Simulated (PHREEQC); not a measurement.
Part of a PHREEQC output (ion-association model, phreeqc.dat) (species under 1e-09 mol/kgw left out):

```
Initial solution 1.

-----------------------------Solution composition------------------------------

	Elements           Molality       Moles

	Cl                1.258e-01   1.258e-01
	Li                5.800e-03   5.800e-03
	Mn(2)             1.400e-02   1.400e-02
	S(6)              1.400e-02   1.400e-02

----------------------------Description of solution----------------------------

                                       pH  =   1.053      Charge balance
                                       pe  =   4.000
    Specific Conductance (µS/cm,  25°C)  = 40159
                        Density (g/cm³)  =   1.00121
                               Volume (L)  =   1.00552
                        Activity of water  =   0.995
                 Ionic strength (mol/kgw)  =   1.542e-01
                       Mass of water (kg)  =   1.000e+00
                 Total alkalinity (eq/kg)  =  -1.200e-01
                       Temperature (°C)  =  25.00
                  Electrical balance (eq)  =  -1.245e-14
 Percent error, 100*(Cat-|An|)/(Cat+|An|)  =  -0.00
                               Iterations  =   8
                                  Total H  = 1.111324e+02
                                  Total O  = 5.556222e+01

----------------------------Distribution of species----------------------------

                                               Log       Log       Log    mole V
   Species          Molality    Activity  Molality  Activity     Gamma  cm³/mol

   H+              1.095e-01   8.848e-02    -0.960    -1.053    -0.093      0.00
   H2O             5.551e+01   9.955e-01     1.744    -0.002     0.000     18.07
Cl            1.258e-01
   Cl-             1.237e-01   9.092e-02    -0.908    -1.041    -0.134     18.41
   MnCl+           1.965e-03   1.485e-03    -2.707    -2.828    -0.122     -2.89
   MnCl2           5.688e-05   5.893e-05    -4.245    -4.230     0.015     85.89
   MnCl3-          1.953e-06   1.476e-06    -5.709    -5.831    -0.122     44.08
Li            5.800e-03
   Li+             5.776e-03   4.454e-03    -2.238    -2.351    -0.113     -1.08
   LiSO4-          2.374e-05   1.794e-05    -4.624    -4.746    -0.122     (0)
Mn(2)         1.400e-02
   Mn+2            1.134e-02   4.009e-03    -1.945    -2.397    -0.452    -17.78
   MnCl+           1.965e-03   1.485e-03    -2.707    -2.828    -0.122     -2.89
   MnSO4           6.349e-04   6.579e-04    -3.197    -3.182     0.015     22.54
   MnCl2           5.688e-05   5.893e-05    -4.245    -4.230     0.015     85.89
   MnCl3-          1.953e-06   1.476e-06    -5.709    -5.831    -0.122     44.08
S(6)          1.400e-02
   HSO4-           1.047e-02   7.938e-03    -1.980    -2.100    -0.120     40.60
   SO4-2           2.872e-03   9.227e-04    -2.542    -3.035    -0.493     15.88
   MnSO4           6.349e-04   6.579e-04    -3.197    -3.182     0.015     22.54
   LiSO4-          2.374e-05   1.794e-05    -4.624    -4.746    -0.122     (0)

------------------------------Saturation indices-------------------------------

  Phase               SI** log IAP   log K(298 K,   1 atm)

  H2(g)           -10.16    -13.26   -3.10  H2
  H2O(g)           -1.50     -0.00    1.50  H2O
  Hausmannite     -51.80      9.23   61.03  Mn3O4
  Manganite       -20.58      4.76   25.34  MnOOH
  O2(g)           -62.98    -65.87   -2.89  O2
  Pyrochroite     -15.49     -0.29   15.20  Mn(OH)2
  Pyrolusite      -31.57      9.81   41.38  MnO2:H2O

**For a gas, SI = log10(fugacity). Fugacity = pressure * phi / 1 atm.
  For ideal gases, phi = 1.
```

Problem. What share of the S does its main species hold, and what mean charge does dissolved S carry?

Solution. HSO4- holds 75 % of the S; over all its species the charge per S is -1.16.

This is a speciation only: nothing precipitates in the calculation. Complexes and solids missing from the database can't appear. Rows of some solids may be left out of the saturation table. The pe isn't typed and stays at its default of 4, so the indices of metals, sulfur and redox gases mean little.
